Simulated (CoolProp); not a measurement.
A single-stage vapour-compression cycle with the fluid: evaporating at 314.15 K (dew point), condensing at 359.15 K (bubble point), superheat 2 K, subcooling 2 K, compressor efficiency 0.9, no pressure losses. The same conditions are run with several fluids, on thermodynamics alone (safety and materials aside).

Model: reference Helmholtz-energy equation of state of each fluid (n-hexane: Thol 2019; R236FA: Pan 2012; acetone: Lemmon 2006; R114: Platzer 1990; R22: Kamei 1995; R124: de Vries 1995), in CoolProp. The equations of Platzer and Polt are older, rougher fits.

```
fluid     cooling COP  pressure ratio  discharge temperature (K)  refrigerating effect (kJ/kg)  volumetric capacity (kJ/m³)
--------  -----------  --------------  -------------------------  ----------------------------  ---------------------------
n-hexane         5.17            4.37                      359.2                           254                            …
R236FA           4.34            3.18                      359.1                          79.5                         2370
acetone          5.58               …                      375.5                             …                          571
R114                …            3.05                      359.2                          77.2                         1930
R22              3.96            2.62                      380.3                             …                         6760
R124                …            2.94                      360.2                          84.4                         3130
```

Q: Complete the blanks.

A: 
- n-hexane, volumetric capacity (kJ/m³): 330
- acetone, pressure ratio: 4.35
- acetone, refrigerating effect (kJ/kg): 424
- R114, cooling COP: 4.64
- R22, refrigerating effect (kJ/kg): 101
- R124, cooling COP: 4.44

The compression ends wet for: n-hexane; R236FA; R114.
